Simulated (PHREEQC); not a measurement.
PHREEQC input (ion-association model, phreeqc.dat):

```
SOLUTION 1
  temp 20
  units mmol/kgw
  pH 7 charge
  S(6) 66
  Zn 28
  Na 76
  Cl 0.79
END
```

Output (species under 1e-08 mol/kgw left out):

```
Initial solution 1.

-----------------------------Solution composition------------------------------

	Elements           Molality       Moles

	Cl                7.900e-04   7.900e-04
	Na                7.600e-02   7.600e-02
	S(6)              6.600e-02   6.600e-02
	Zn                2.800e-02   2.800e-02

----------------------------Description of solution----------------------------

                                       pH  =   3.545      Charge balance
                                       pe  =   4.000
    Specific Conductance (µS/cm,  20°C)  = 7380
                        Density (g/cm³)  =   1.00758
                               Volume (L)  =   1.00235
                        Activity of water  =   0.998
                 Ionic strength (mol/kgw)  =   1.536e-01
                       Mass of water (kg)  =   1.000e+00
                 Total alkalinity (eq/kg)  =  -7.900e-04
                       Temperature (°C)  =  20.00
                  Electrical balance (eq)  =   1.651e-12
 Percent error, 100*(Cat-|An|)/(Cat+|An|)  =   0.00
                               Iterations  =  11
                                  Total H  = 1.110132e+02
                                  Total O  = 5.577022e+01

----------------------------Distribution of species----------------------------

                                               Log       Log       Log    mole V
   Species          Molality    Activity  Molality  Activity     Gamma  cm³/mol

   H+              3.527e-04   2.854e-04    -3.453    -3.545    -0.092      0.00
   H2O             5.551e+01   9.975e-01     1.744    -0.001     0.000     18.05
Cl            7.900e-04
   Cl-             7.832e-04   5.772e-04    -3.106    -3.239    -0.133     18.23
   ZnCl+           6.755e-06   4.996e-06    -5.170    -5.301    -0.131    -19.49
Na            7.600e-02
   Na+             7.139e-02   5.447e-02    -1.146    -1.264    -0.117     -1.27
   NaSO4-          4.614e-03   3.524e-03    -2.336    -2.453    -0.117     17.10
S(6)          6.600e-02
   SO4-2           4.111e-02   1.333e-02    -1.386    -1.875    -0.489     15.10
   ZnSO4           1.168e-02   1.210e-02    -1.933    -1.917     0.015     22.58
   NaSO4-          4.614e-03   3.524e-03    -2.336    -2.453    -0.117     17.10
   Zn(SO4)2-2      4.083e-03   1.363e-03    -2.389    -2.865    -0.476    -15.04
   HSO4-           4.373e-04   3.324e-04    -3.359    -3.478    -0.119     40.22
Zn            2.800e-02
   Zn+2            1.223e-02   4.025e-03    -1.912    -2.395    -0.483    -24.26
   ZnSO4           1.168e-02   1.210e-02    -1.933    -1.917     0.015     22.58
   Zn(SO4)2-2      4.083e-03   1.363e-03    -2.389    -2.865    -0.476    -15.04
   ZnCl+           6.755e-06   4.996e-06    -5.170    -5.301    -0.131    -19.49
   ZnOH+           1.380e-08   1.049e-08    -7.860    -7.979    -0.119     (0)

------------------------------Saturation indices-------------------------------

  Phase               SI** log IAP   log K(293 K,   1 atm)

  H2(g)           -15.13    -18.22   -3.09  H2
  H2O(g)           -1.63     -0.00    1.63  H2O
  Halite           -6.07     -4.50    1.57  NaCl
  O2(g)           -54.73    -57.59   -2.85  O2
  Zn(OH)2(e)       -6.81      4.69   11.50  Zn(OH)2

**For a gas, SI = log10(fugacity). Fugacity = pressure * phi / 1 atm.
  For ideal gases, phi = 1.
```

No solid was allowed to form. Rows of some solids may be left out of the saturation table. The pe isn't typed and stays at its default of 4, so the indices of metals, sulfur and redox gases mean little. The printed conductance leaves out ions that have no diffusion coefficient in the database.
